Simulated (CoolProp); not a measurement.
The fluid at 298.15 K and 0.0926 MPa is throttled through a valve to 0.0536 MPa with no heat exchange. The same conditions are run with several fluids, on thermodynamics alone (safety and materials aside).

Values from CoolProp's reference Helmholtz-energy equation of state of each fluid (chlorine: Thol 2021; R1132(E): Akasaka 2024; CHF3 (R23): Penoncello 2003; R115: Lemmon 2016; dimethyl ether: Wu 2011).

| fluid | temperature change (K) | final density (kg/m³) |
|---|---|---|
| chlorine | -1.2 | 1.55 |
| R1132(E) | -0.6 | 1.40 |
| CHF3 (R23) | -0.5 | 1.52 |
| R115 | -0.5 | 3.38 |
| dimethyl ether | -0.9 | 1.01 |
